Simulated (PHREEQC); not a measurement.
PHREEQC input (ion-association model, wateq4f.dat):

```
SOLUTION 1
  temp 25
  units mmol/kgw
  pH 7 charge
  S(6) 104.5
  Al 64
END
```

Output (species under 1e-12 mol/kgw left out):

```
Initial solution 1.

-----------------------------Solution composition------------------------------

	Elements           Molality       Moles

	Al                6.400e-02   6.400e-02
	S(6)              1.045e-01   1.045e-01

----------------------------Description of solution----------------------------

                                       pH  =   2.151      Charge balance
                                       pe  =   4.000
                        Activity of water  =   0.998
                 Ionic strength (mol/kgw)  =   1.218e-01
                       Mass of water (kg)  =   1.000e+00
                 Total alkalinity (eq/kg)  =  -1.700e-02
                       Temperature (°C)  =  25.00
                  Electrical balance (eq)  =  -1.370e-12
 Percent error, 100*(Cat-|An|)/(Cat+|An|)  =  -0.00
                               Iterations  =  13
                                  Total H  = 1.110294e+02
                                  Total O  = 5.592422e+01

----------------------------Distribution of species----------------------------

                                               Log       Log       Log    mole V
   Species          Molality    Activity  Molality  Activity     Gamma  cm³/mol

   H+              8.643e-03   7.065e-03    -2.063    -2.151    -0.088      0.00
   OH-             1.895e-12   1.414e-12   -11.722   -11.849    -0.127     (0)
   H2O             5.551e+01   9.982e-01     1.744    -0.001     0.000     18.07
Al            6.400e-02
   AlSO4+          4.402e-02   3.359e-02    -1.356    -1.474    -0.117     (0)
   Al(SO4)2-       1.284e-02   9.798e-03    -1.891    -2.009    -0.117     (0)
   Al+3            7.076e-03   1.152e-03    -2.150    -2.939    -0.788     (0)
   AlHSO4+2        5.975e-05   2.104e-05    -4.224    -4.677    -0.453     (0)
   AlOH+2          4.449e-06   1.617e-06    -5.352    -5.791    -0.440     (0)
   Al(OH)2+        2.306e-09   1.790e-09    -8.637    -8.747    -0.110     (0)
S(6)          1.045e-01
   AlSO4+          4.402e-02   3.359e-02    -1.356    -1.474    -0.117     (0)
   SO4-2           2.644e-02   9.223e-03    -1.578    -2.035    -0.457     (0)
   Al(SO4)2-       1.284e-02   9.798e-03    -1.891    -2.009    -0.117     (0)
   HSO4-           8.301e-03   6.335e-03    -2.081    -2.198    -0.117     (0)
   AlHSO4+2        5.975e-05   2.104e-05    -4.224    -4.677    -0.453     (0)

------------------------------Saturation indices-------------------------------

  Phase               SI** log IAP   log K(298 K,   1 atm)

  Al(OH)3(a)       -7.29      3.51   10.80  Al(OH)3
  Basaluminite    -14.99      7.71   22.70  Al4(OH)10SO4
  Boehmite         -5.07      3.51    8.58  AlOOH
  Diaspore         -3.37      3.51    6.88  AlOOH
  Gibbsite         -4.60      3.51    8.11  Al(OH)3
  H2(g)           -12.30    -15.45   -3.15  H2
  H2O(g)           -1.51     -0.00    1.51  H2O
  Jurbanite         0.41     -2.82   -3.23  AlOHSO4
  O2(g)           -58.59    -61.48   -2.89  O2

**For a gas, SI = log10(fugacity). Fugacity = pressure * phi / 1 atm.
  For ideal gases, phi = 1.
```

No solid was allowed to form. Complexes and solids missing from the database can't appear. Rows of some solids may be left out of the saturation table. The pe isn't typed and stays at its default of 4, so the indices of metals, sulfur and redox gases mean little.
